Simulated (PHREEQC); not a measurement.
Consider water at 25 °C with 16 mmol/kgw NaH2PO4 and 0.00067 mmol/kgw H4SiO4. Closed to the air; pH follows from the charge balance.

Model: ion-association model, phreeqc.dat, run in PHREEQC.

**Question.** Give the saturation index SI = log(IAP/K) of SiO2(a) (SiO2), Chalcedony (SiO2), Quartz (SiO2), before anything precipitates. Which could form?

**Answer.** SiO2(a) -3.46; Chalcedony -2.62; Quartz -2.19. All of them are undersaturated. (pH 4.67.)

A positive SI says that a solid can form, not how fast.
